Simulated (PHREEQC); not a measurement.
**Brine**

Make-up at 25 °C: 1 mol/kgw K2CO3, 0.231 mol/kgw KCl and 0.0019 mol/kgw H4SiO4. Closed to the air; pH follows from the charge balance.

The numbers come from PHREEQC with the Pitzer model, pitzer.dat.

### Question
Give the saturation index SI = log(IAP/K) of Kalicinite (KHCO3), SiO2(a) (SiO2), Sylvite (KCl), before anything precipitates. Which could form?

### Answer
Kalicinite -2.74; SiO2(a) -2.58; Sylvite -1.75. All of them are undersaturated. (pH 11.80.)

In brines, pH and single-ion activities rest on the MacInnes convention.

A positive SI says that a solid can form, not how fast.
